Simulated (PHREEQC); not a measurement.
Na2CO3 is added in steps, without added water, to 1 kg of water holding 0.018 mol HF, 0.0028 mol NH4F, 0.00016 mol (NH4)2SiF6 and 4e-05 mol H3PO4, at 85 °C. Oxygen is held at 0.21 atm. No CO2 enters from the air. The run lets Quartz, Nahcolite, Natron precipitate or redissolve, and no other solid.

Base run: PHREEQC, ion-association model, wateq4f.dat. Each further column changes one thing. The table gives H2PO4- (mol/kgw).

```
Na2CO3 added (mol)     base  Debye-Hückel limiting law  database phreeqc.dat  all activity coefficients set to 1  Davies equation for every ion
------------------  -------  -------------------------  --------------------  ----------------------------------  -----------------------------
0                   3.20e-5                    3.21e-5               3.20e-5                             3.18e-5                        3.21e-5
0.0025              3.68e-5                    3.69e-5               3.68e-5                             3.68e-5                        3.69e-5
0.004375            3.84e-5                    3.84e-5               3.84e-5                             3.84e-5                        3.84e-5
0.006875            3.94e-5                    3.94e-5               3.94e-5                             3.94e-5                        3.94e-5
0.009375            3.91e-5                    3.91e-5               3.91e-5                             3.93e-5                        3.91e-5
0.01125             3.51e-5                    3.47e-5               3.51e-5                             3.63e-5                        3.51e-5
0.01375             2.73e-5                    2.64e-5               2.73e-5                             3.01e-5                        2.73e-5
0.01562             2.01e-5                    1.90e-5               2.01e-5                             2.38e-5                        2.01e-5
0.01812             9.94e-6                    8.89e-6               9.87e-6                             1.35e-5                        9.87e-6
0.02063             3.57e-6                    3.02e-6               3.55e-6                             5.78e-6                        3.53e-6
0.0225              1.83e-6                    1.51e-6               1.84e-6                             3.22e-6                        1.81e-6
0.025               9.98e-7                    8.03e-7               1.01e-6                             1.86e-6                        9.85e-7
```

H3PO4, which wateq4f.dat lacks, is added to it with the constant of phreeqc.dat. Constants without temperature data keep their 25 °C values here. SiF6-2 is the database's only silicon fluoride. phreeqc.dat and wateq4f.dat share most of their constants, so their agreement is no independent check. Solids allowed in the column 'database phreeqc.dat': SiO2(a).
